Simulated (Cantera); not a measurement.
Input (Python, Cantera):

```python
import numpy as np
import cantera as ct

gas = ct.Solution("gri30.yaml")
gas.TP = 300, 100000
flame = ct.CounterflowDiffusionFlame(gas, width=0.02)
flame.fuel_inlet.X, flame.fuel_inlet.T = {'C2H6': 1}, 400
flame.oxidizer_inlet.X, flame.oxidizer_inlet.T = {'O2': 0.18, 'N2': 0.82}, 550
flame.set_refine_criteria(ratio=3, slope=0.12, curve=0.24, prune=0.03)
show = ['OH', 'H', 'NO', 'CO', 'C2H2']

rows = []
print(f"{'mdot':>8s}{'a_max':>10s}{'a_mean':>10s}{'Tmax/K':>9s}" + "".join(f"{s:>11s}" for s in show) + "   (peak mole fractions)")
for i, mdot in enumerate([0.25, 0.36, 0.52, 0.75, 1.1, 1.5, 2.2, 3.2, 4.6]):  # kg/m2/s on the oxidiser side
    flame.oxidizer_inlet.mdot, flame.fuel_inlet.mdot = mdot, 1.4 * mdot
    flame.solve(loglevel=0, auto=(i == 0))
    if flame.T.max() < max(400, 550) + 100:
        print(f"{mdot:8.3g}  no burning solution found from the previous one")
        break
    dT = np.abs(np.gradient(flame.T, flame.grid))
    rows.append([flame.strain_rate("max"), flame.strain_rate("mean"), flame.T.max(),
                 *(flame.X[gas.species_index(s)].max() for s in show), max(dT[0], dT[-1]) / dT.max()])
    print(f"{mdot:8.3g}{rows[-1][0]:10.1f}{rows[-1][1]:10.1f}{rows[-1][2]:9.1f}" + "".join(f"{x:11.3e}" for x in rows[-1][3:-1]))
```

Output:

```
    mdot     a_max    a_mean   Tmax/K         OH          H         NO         CO       C2H2   (peak mole fractions)
    0.25     233.0      39.3   1974.5  6.002e-03  4.115e-03  1.906e-04  5.015e-02  3.356e-02
    0.36     323.3      56.5   1950.8  5.913e-03  4.394e-03  1.732e-04  5.026e-02  3.142e-02
    0.52     451.0      81.6   1930.6  5.836e-03  4.671e-03  1.549e-04  5.068e-02  2.937e-02
    0.75     628.4     117.8   1908.9  5.692e-03  4.902e-03  1.335e-04  5.128e-02  2.711e-02
     1.1     888.2     172.7   1882.4  5.432e-03  5.050e-03  1.079e-04  5.228e-02  2.434e-02
     1.5    1175.0     235.5   1856.5  5.122e-03  5.069e-03  8.499e-05  5.355e-02  2.168e-02
     2.2    1657.2     345.4   1815.5  4.555e-03  4.865e-03  5.507e-05  5.588e-02  1.760e-02
     3.2    2306.9     502.4   1754.6  3.662e-03  4.197e-03  2.556e-05  5.905e-02  1.222e-02
     4.6  no burning solution found from the previous one
```

Model: GRI-Mech 3.0 (53 species, 325 reactions), integrated in Cantera. GRI-Mech 3.0 has no aromatics or soot, which form on the fuel side of real flames. The maximum strain rate includes the flame's own expansion and is several times the mean. A flux with no burning solution from the previous one only brackets extinction.
